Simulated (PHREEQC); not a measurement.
H3BO3 is added in steps, without added water, to 1 kg of water holding 0.0024 mol/kgw K2SiO3, at 25 °C. Oxygen is held at 0.21 atm. The system is closed to CO2. The run lets Chalcedony precipitate or redissolve, and no other solid.

Base run: PHREEQC, ion-association model, wateq4f.dat. Each further column changes one thing. The table gives pH.

| H3BO3 added (mol) | base | diluted 2-fold with water | K2SiO3 from 0.0024 to 0.00048 mol/kgw | no solid may form |
|---|---|---|---|---|
| 0 | 11.35 | 11.07 | 10.71 | 11.35 |
| 0.00024 | 11.31 | 10.99 | ? | 11.31 |
| 0.00036 | 11.28 | 10.94 | ? | 11.28 |
| 0.0006 | 11.24 | 10.83 | 10.08 | 11.24 |
| 0.00084 | 11.18 | 10.69 | 9.79 | 11.18 |
| 0.00096 | 11.15 | 10.61 | ? | 11.15 |
| 0.0012 | 11.08 | 10.44 | 9.51 | 11.08 |
| 0.00144 | 11.01 | 10.29 | ? | 11.01 |
| 0.00156 | 10.97 | 10.25 | ? | 10.97 |
| 0.0018 | 10.87 | 10.16 | ? | 10.87 |
| 0.00204 | 10.77 | 10.06 | 9.11 | 10.77 |
| 0.00216 | 10.71 | 10.00 | 9.08 | 10.71 |
| 0.0024 | 10.65 | 9.89 | 9.01 | 10.59 |

Some entries are withheld; supply them.


- 0.00024, K2SiO3 from 0.0024 to 0.00048 mol/kgw: 10.51
- 0.00036, K2SiO3 from 0.0024 to 0.00048 mol/kgw: 10.38
- 0.00096, K2SiO3 from 0.0024 to 0.00048 mol/kgw: 9.68
- 0.00144, K2SiO3 from 0.0024 to 0.00048 mol/kgw: 9.37
- 0.00156, K2SiO3 from 0.0024 to 0.00048 mol/kgw: 9.31
- 0.0018, K2SiO3 from 0.0024 to 0.00048 mol/kgw: 9.20

 In at least one series the solution becomes supersaturated in solids that the run did not let form, among them Chalcedony.
